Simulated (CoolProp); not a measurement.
The fluid at 293.15 K and 2.04 MPa is compressed adiabatically to 14.6 MPa with isentropic efficiency 0.85. The same conditions are run with several fluids, on thermodynamics alone (safety and materials aside).

Model: reference Helmholtz-energy equation of state of each fluid (nitrous oxide: Lemmon 2006; methane: Setzmann 1991; hydrogen chloride: Thol 2018; CHF3 (R23): Penoncello 2003), in CoolProp.

**Question.** Rank nitrous oxide, methane, hydrogen chloride, CHF3 (R23) by work (kJ/kg), highest first.

**Answer.** methane (434), hydrogen chloride (180), nitrous oxide (137), CHF3 (R23) (74.5)

| fluid | final temperature (K) | final density (kg/m³) |
|---|---|---|
| nitrous oxide | 474.9 | 188 |
| methane | 478.6 | 58.3 |
| hydrogen chloride | 546.6 | 129 |
| CHF3 (R23) | 430.9 | 363 |
